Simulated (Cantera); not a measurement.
A freely propagating, adiabatic, planar premixed flame of C₂H₆ : O₂ : N₂ = 1 : 3.54 : 13.3 (molar parts), equivalence ratio 0.99, unburnt at 598 K and 6.71 atm; mixture-averaged transport, grid criteria slope 0.08 and curve 0.16, no radiation.

Cantera simulation using GRI-Mech 3.0 (53 species, 325 reactions); the numbers are that mechanism's predictions, not measurements. Burning velocities carry a grid error of a few per cent, more on coarse grids.

Question: Predict: laminar burning velocity; thermal thickness; peak x(H₂O₂); peak x(C₂H₂).

Answer: laminar burning velocity: 87.4 cm/s
thermal thickness: 0.0612 mm
peak x(H₂O₂): 0.000274
peak x(C₂H₂): 0.00117
